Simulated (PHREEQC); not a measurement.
PHREEQC input (ion-association model, wateq4f.dat):

```
SOLUTION_SPECIES
  PO4-3 + 3H+ = H3PO4  # constants of phreeqc.dat
    -log_k 21.721
    -delta_h -10.1 kJ
SOLUTION 1
  temp 80
  units mmol/kgw
  pH 7 charge
  S(6) 0.048
  Ca 0.048
  P 5
  Na 10
  F 6.7
END
```

Output:

```
Initial solution 1.

-----------------------------Solution composition------------------------------

	Elements           Molality       Moles

	Ca                4.800e-05   4.800e-05
	F                 6.700e-03   6.700e-03
	Na                1.000e-02   1.000e-02
	P                 5.000e-03   5.000e-03
	S(6)              4.800e-05   4.800e-05

----------------------------Description of solution----------------------------

                                       pH  =   4.125      Charge balance
                                       pe  =   4.000
                        Activity of water  =   1.000
                 Ionic strength (mol/kgw)  =   1.023e-02
                       Mass of water (kg)  =   1.000e+00
                 Total alkalinity (eq/kg)  =  -1.700e-03
                       Temperature (°C)  =  80.00
                  Electrical balance (eq)  =  -1.019e-17
 Percent error, 100*(Cat-|An|)/(Cat+|An|)  =  -0.00
                               Iterations  =  10
                                  Total H  = 1.110241e+02
                                  Total O  = 5.552641e+01

----------------------------Distribution of species----------------------------

                                               Log       Log       Log    mole V
   Species          Molality    Activity  Molality  Activity     Gamma  cm³/mol

   H+              8.306e-05   7.502e-05    -4.081    -4.125    -0.044      0.00
   OH-             3.666e-09   3.255e-09    -8.436    -8.487    -0.052     (0)
   H2O             5.551e+01   9.996e-01     1.744    -0.000     0.000     18.54
Ca            4.800e-05
   Ca+2            3.727e-05   2.375e-05    -4.429    -4.624    -0.196     (0)
   CaH2PO4+        7.280e-06   6.507e-06    -5.138    -5.187    -0.049     (0)
   CaF+            3.095e-06   2.768e-06    -5.509    -5.558    -0.049     (0)
   CaSO4           2.079e-07   2.084e-07    -6.682    -6.681     0.001     (0)
   CaHPO4          1.455e-07   1.458e-07    -6.837    -6.836     0.001     (0)
   CaHSO4+         2.734e-10   2.432e-10    -9.563    -9.614    -0.051     (0)
   CaPO4-          1.234e-11   1.103e-11   -10.909   -10.957    -0.049     (0)
   CaOH+           5.865e-14   5.252e-14   -13.232   -13.280    -0.048     (0)
F             6.700e-03
   F-              5.101e-03   4.530e-03    -2.292    -2.344    -0.052     (0)
   HF              1.505e-03   1.509e-03    -2.822    -2.821     0.001     (0)
   HF2-            3.299e-05   2.929e-05    -4.482    -4.533    -0.052     (0)
   NaF             2.312e-05   2.317e-05    -4.636    -4.635     0.001     (0)
   CaF+            3.095e-06   2.768e-06    -5.509    -5.558    -0.049     (0)
   H2F2            6.753e-07   6.769e-07    -6.170    -6.169     0.001     (0)
H(0)          5.007e-20
   H2              2.504e-20   2.510e-20   -19.601   -19.600     0.001     (0)
Na            1.000e-02
   Na+             9.975e-03   8.889e-03    -2.001    -2.051    -0.050     (0)
   NaF             2.312e-05   2.317e-05    -4.636    -4.635     0.001     (0)
   NaSO4-          1.907e-06   1.704e-06    -5.720    -5.769    -0.049     (0)
   NaHPO4-         9.119e-08   8.151e-08    -7.040    -7.089    -0.049     (0)
O(0)          1.276e-38
   O2              6.382e-39   6.397e-39   -38.195   -38.194     0.001     (0)
P             5.000e-03
   H2PO4-          4.901e-03   4.381e-03    -2.310    -2.358    -0.049     (0)
   H3PO4           8.397e-05   8.417e-05    -4.076    -4.075     0.001     (0)
   HPO4-2          7.408e-06   4.703e-06    -5.130    -5.328    -0.197     (0)
   CaH2PO4+        7.280e-06   6.507e-06    -5.138    -5.187    -0.049     (0)
   CaHPO4          1.455e-07   1.458e-07    -6.837    -6.836     0.001     (0)
   NaHPO4-         9.119e-08   8.151e-08    -7.040    -7.089    -0.049     (0)
   CaPO4-          1.234e-11   1.103e-11   -10.909   -10.957    -0.049     (0)
   PO4-3           1.987e-13   7.147e-14   -12.702   -13.146    -0.444     (0)
S(6)          4.800e-05
   SO4-2           4.493e-05   2.850e-05    -4.347    -4.545    -0.198     (0)
   NaSO4-          1.907e-06   1.704e-06    -5.720    -5.769    -0.049     (0)
   HSO4-           9.558e-07   8.517e-07    -6.020    -6.070    -0.050     (0)
   CaSO4           2.079e-07   2.084e-07    -6.682    -6.681     0.001     (0)
   CaHSO4+         2.734e-10   2.432e-10    -9.563    -9.614    -0.051     (0)

------------------------------Saturation indices-------------------------------

  Phase               SI** log IAP   log K(353 K,   1 atm)

  Fluorapatite     -9.18    -29.07  -19.89  Ca5(PO4)3F
  Fluorite          0.90     -9.31  -10.21  CaF2
  Gypsum           -4.43     -9.17   -4.74  CaSO4:2H2O
  H2(g)           -16.25    -19.60   -3.35  H2
  H2O(g)           -0.31     -0.00    0.31  H2O
  Hydroxyapatite  -15.06    -22.61   -7.55  Ca5(PO4)3OH
  Mirabilite       -9.70     -8.65    1.05  Na2SO4:10H2O
  O2(g)           -35.09    -38.19   -3.11  O2
  Portlandite     -15.64      3.62   19.26  Ca(OH)2
  Thenardite       -8.40     -8.65   -0.24  Na2SO4

**For a gas, SI = log10(fugacity). Fugacity = pressure * phi / 1 atm.
  For ideal gases, phi = 1.
```

Precipitation was switched off in this run. Saturation is exceeded, for instance for Fluorite; the values hold only as long as no solid forms. Species that the database lacks are ignored. H3PO4, which wateq4f.dat lacks, is added to it with the constant of phreeqc.dat. Away from 25 °C the constants follow the database's enthalpies or fits; those with neither stay at their 25 °C values. Rows of some solids may be left out of the saturation table. The pe isn't typed and stays at its default of 4, so the indices of metals, sulfur and redox gases mean little. Solids whose constants lack an enthalpy keep their 25 °C log K in the table.
